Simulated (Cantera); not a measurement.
An isothermal, constant-pressure homogeneous reactor starts with C₂H₄ : O₂ : N₂ = 0.018 : 0.049 : 1 (molar parts), equivalence ratio 1.1, at 1075 K and 10.0 bar. Integrator tolerance rtol = 1e-08.

Cantera simulation using GRI-Mech 3.0 (53 species, 325 reactions); the numbers are that mechanism's predictions, not measurements. GRI-Mech 3.0 was tuned for natural gas; its chemistry of ethylene as a main component is partial and can be far from experiment. The temperature is held fixed by assumption; the heat of reaction is taken as removed at once.

Task: What does this change do: pressure from 10.0 bar to 1.01 bar?

Result: 
```json
[
 {"quantity": "x(C₂H₄) at 1.00 s", "before": "1.43e-10 (gas-phase equilibrium <1e-12)", "after": "<1e-12 (gas-phase equilibrium <1e-12)"},
 {"quantity": "x(O₂) at 1.00 s", "before": "1.29e-6 (gas-phase equilibrium <1e-12)", "after": "5.39e-10 (gas-phase equilibrium <1e-12)"},
 {"quantity": "x(C₂H) at 1.00 s", "before": "<1e-12 (gas-phase equilibrium <1e-12)", "after": "<1e-12 (gas-phase equilibrium <1e-12)"},
 {"quantity": "x(H₂) at 1.00 s", "before": "0.00122 (gas-phase equilibrium 0.00481)", "after": "0.00413 (gas-phase equilibrium 0.00481)"},
 {"quantity": "x(HO₂) at 1.00 s", "before": "2.46e-9 (gas-phase equilibrium <1e-12)", "after": "<1e-12 (gas-phase equilibrium <1e-12)"}
]
```
